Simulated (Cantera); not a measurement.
Cantera with NASA thermochemical tables; ideal gases at 1 bar, condensed phases pure. Values are per mole of reaction as written; species without (g) are pure solids or liquids, kept so even where they would boil at 1 bar. VN, VO: taken at fixed stoichiometry.

Between 1823 and 2273 K, where is each reaction favourable under standard conditions?
- 10 VO + 2 N2O(g) = 3 V2O4 + 4 VN


- 10 VO + 2 N2O(g) = 3 V2O4 + 4 VN: ΔG° is -422 kJ at 1823 K and -307 kJ at 2273 K; it stays negative (K > 1). ΔH° is -1179 kJ and ΔS° -383 J/K at 2273 K.
